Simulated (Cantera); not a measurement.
A freely propagating, adiabatic, planar premixed flame of 5.08 % CH₄, 4.17 % C₂H₆, 19.1 % O₂, 71.7 % N₂, unburnt at 575 K and 0.740 atm; mixture-averaged transport, grid criteria slope 0.08 and curve 0.16, no radiation.

Computed with Cantera and GRI-Mech 3.0 (53 species, 325 reactions). Burning velocities carry a grid error of a few per cent, more on coarse grids.

x: mole fraction of selected species; z is measured from the peak of heat release.

| z (mm) | T (K) | u (m/s) | x CH₄ | x C₂H₆ | x O₂ | x H₂O₂ | x CH₂O | x CO |
|---|---|---|---|---|---|---|---|---|
| -1.28 | 575 | 1.13 | 0.0507 | 0.0416 | 0.190 | 3.65e-8 | 1.91e-7 | 5.92e-6 |
| -0.854 | 577 | 1.14 | 0.0504 | 0.0414 | 0.189 | 4.06e-7 | 2.82e-6 | 6.62e-5 |
| -0.641 | 588 | 1.17 | 0.0498 | 0.0411 | 0.188 | 2.36e-6 | 2.23e-5 | 0.000399 |
| -0.427 | 666 | 1.34 | 0.0472 | 0.0396 | 0.180 | 1.44e-5 | 0.000237 | 0.00310 |
| -0.214 | 1097 | 2.28 | 0.0351 | 0.0265 | 0.139 | 3.54e-5 | 0.00167 | 0.0233 |
| -0.107 | 1503 | 3.19 | 0.0220 | 0.00991 | 0.0946 | 1.32e-5 | 0.00171 | 0.0488 |
| 0 | 1862 | 4.02 | 0.00736 | 0.000596 | 0.0474 | 1.60e-6 | 0.000723 | 0.0754 |
| 0.107 | 2037 | 4.42 | 0.00108 | 4.18e-6 | 0.0194 | 2.91e-7 | 0.000178 | 0.0840 |
| 0.214 | 2088 | 4.52 | ? | ? | ? | ? | ? | 0.0803 |
| 0.427 | 2113 | 4.55 | 8.05e-7 | <1e-8 | 0.00325 | 7.68e-8 | 2.97e-7 | 0.0726 |
| 0.854 | 2136 | 4.59 | <1e-8 | <1e-8 | 0.00218 | 6.44e-8 | <1e-8 | 0.0688 |
| 1.71 | 2165 | 4.64 | <1e-8 | <1e-8 | 0.00164 | 5.20e-8 | <1e-8 | 0.0683 |
| 3.42 | 2200 | 4.70 | <1e-8 | <1e-8 | ? | ? | <1e-8 | 0.0684 |

**Question.** What belongs in the gaps?

**Answer.** 
- 0.214, x CH₄: 9.91e-5
- 0.214, x C₂H₆: 1.88e-8
- 0.214, x O₂: 0.00835
- 0.214, x H₂O₂: 1.05e-7
- 0.214, x CH₂O: 2.56e-5
- 3.42, x O₂: 0.00106
- 3.42, x H₂O₂: 3.77e-8
